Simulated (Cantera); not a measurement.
Charge: 1 mol Ti(NMe2)4, 41 mol NH3, 140 mol H2.

These are equilibrium values from Cantera (NASA tables, ideal gas, pure condensed phases), not measurements of a reactor. Candidate condensed phases: C, C6H6, C7H8, C8H18, Ti, TiC, TiN; 93 gas species. The feed counts by its element totals alone. Mutual solubility and eutectic melting of coexisting phases are not modelled. TiN, TiC: taken at fixed stoichiometry. Condensed phases not in the tables: solid solutions among these carbides, nitrides and lower oxides. Kinetics and transport are ignored.

Question: What condenses at these points (T in K, P in Pa): (1075, 46); (1600, 4600); (1075, 22000); (1675, 100000); (1075, 4600); (1375, 1000)?

Answer: 
```csv
T (K),P in Pa,condensed phases,Ti condensed (%)
1075,46,C + TiN,100.0
1600,4600,C + TiC,100.0
1075,22000,C + TiN,100.0
1675,100000,C + TiC + TiN,100.0
1075,4600,C + TiN,100.0
1375,1000,C + TiN,100.0
```
